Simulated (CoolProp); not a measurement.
A single-stage vapour-compression cycle with the fluid: evaporating at 216.15 K (dew point), condensing at 236.15 K (bubble point), superheat 10 K, subcooling 5 K, compressor efficiency 0.9, no pressure losses. The same conditions are run with several fluids, on thermodynamics alone (safety and materials aside).

Values from CoolProp's reference Helmholtz-energy equation of state of each fluid (ethane: Bücker 2006; propylene: Lemmon 2013; R152A: Outcalt 1996; R1123: Akasaka 2020; hydrogen chloride: Thol 2018; R410A: Lemmon 2003). Blends and air are pseudo-pure fits.

```json
[
 {"fluid": "ethane", "cooling COP": "8.86", "pressure ratio": "2.01", "discharge temperature (K)": "261.9", "refrigerating effect (kJ/kg)": "418", "volumetric capacity (kJ/m³)": "3090"},
 {"fluid": "propylene", "cooling COP": "9.15", "pressure ratio": "2.48", "discharge temperature (K)": "263.0", "refrigerating effect (kJ/kg)": "429", "volumetric capacity (kJ/m³)": "636"},
 {"fluid": "R152A", "cooling COP": "9.11", "pressure ratio": "3.04", "discharge temperature (K)": "268.8", "refrigerating effect (kJ/kg)": "(withheld)", "volumetric capacity (kJ/m³)": "(withheld)"},
 {"fluid": "R1123", "cooling COP": "9.09", "pressure ratio": "2.44", "discharge temperature (K)": "260.3", "refrigerating effect (kJ/kg)": "210", "volumetric capacity (kJ/m³)": "1190"},
 {"fluid": "hydrogen chloride", "cooling COP": "8.62", "pressure ratio": "(withheld)", "discharge temperature (K)": "285.3", "refrigerating effect (kJ/kg)": "395", "volumetric capacity (kJ/m³)": "3230"},
 {"fluid": "R410A", "cooling COP": "8.98", "pressure ratio": "2.66", "discharge temperature (K)": "268.4", "refrigerating effect (kJ/kg)": "265", "volumetric capacity (kJ/m³)": "794"}
]
```

Task: Complete the blanks.

Result: 
- R152A, refrigerating effect (kJ/kg): 342
- R152A, volumetric capacity (kJ/m³): 220
- hydrogen chloride, pressure ratio: 2.15
